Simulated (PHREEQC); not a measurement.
Part of a PHREEQC output (ion-association model, wateq4f.dat) (species under 1e-09 mol/kgw left out):

```
Initial solution 1.

-----------------------------Solution composition------------------------------

	Elements           Molality       Moles

	Cl                1.000e-02   1.000e-02
	F                 1.560e-01   1.560e-01
	Si                1.300e-06   1.300e-06
	Tma               2.600e-02   2.600e-02

----------------------------Description of solution----------------------------

                                       pH  =   2.384      Charge balance
                                       pe  =   4.000
                        Activity of water  =   0.997
                 Ionic strength (mol/kgw)  =   3.074e-02
                       Mass of water (kg)  =   1.000e+00
                 Total alkalinity (eq/kg)  =  -1.400e-01
                       Temperature (°C)  =  40.00
                  Electrical balance (eq)  =   0.000e+00
 Percent error, 100*(Cat-|An|)/(Cat+|An|)  =   0.00
                               Iterations  =  19
                                  Total H  = 1.111524e+02
                                  Total O  = 5.550622e+01

----------------------------Distribution of species----------------------------

                                               Log       Log       Log    mole V
   Species          Molality    Activity  Molality  Activity     Gamma  cm³/mol

   H+              4.742e-03   4.126e-03    -2.324    -2.384    -0.060      0.00
   H2O             5.551e+01   9.970e-01     1.744    -0.001     0.000     18.16
Cl            1.000e-02
   Cl-             1.000e-02   8.396e-03    -2.000    -2.076    -0.076     (0)
F             1.560e-01
   HF              9.939e-02   1.001e-01    -1.003    -1.000     0.003     (0)
   H2F2            1.487e-02   1.497e-02    -1.828    -1.825     0.003     (0)
   F-              1.460e-02   1.225e-02    -1.836    -1.912    -0.076     (0)
   HF2-            6.135e-03   5.146e-03    -2.212    -2.289    -0.076     (0)
   SiF6-2          1.300e-06   6.746e-07    -5.886    -6.171    -0.285     (0)
Si            1.300e-06
   SiF6-2          1.300e-06   6.746e-07    -5.886    -6.171    -0.285     (0)
Tma           2.600e-02
   Tma+            2.600e-02   2.190e-02    -1.585    -1.660    -0.075     (0)

------------------------------Saturation indices-------------------------------

  Phase               SI** log IAP   log K(313 K,   1 atm)

  Chalcedony      -11.39    -14.77   -3.39  SiO2
  Cristobalite    -11.38    -14.77   -3.39  SiO2
  H2(g)           -12.77    -15.98   -3.21  H2
  H2O(g)           -1.14     -0.00    1.14  H2O
  O2(g)           -52.83    -55.81   -2.98  O2
  Quartz          -11.00    -14.77   -3.77  SiO2
  Silicagel       -11.91    -14.77   -2.86  SiO2
  SiO2(a)         -12.18    -14.77   -2.59  SiO2

**For a gas, SI = log10(fugacity). Fugacity = pressure * phi / 1 atm.
  For ideal gases, phi = 1.
```

Task: What share of the F does its main species hold, and what mean charge does dissolved F carry?

Result: HF holds 64 % of the F; over all its species the charge per F is -0.13.

No solid was allowed to form. (CH3)4N+ isn't in the database: it is added as a free cation with an ion size of 4 Å. wateq4f.dat counts part of the HF as a dimer, H2F2, which phreeqc.dat doesn't know; its constant is uncertain. Constants without temperature data keep their 25 °C values here. SiF6-2 is the database's only silicon fluoride. Rows of some solids may be left out of the saturation table. The pe isn't typed and stays at its default of 4, so the indices of metals, sulfur and redox gases mean little. Solids whose constants lack an enthalpy keep their 25 °C log K in the table.
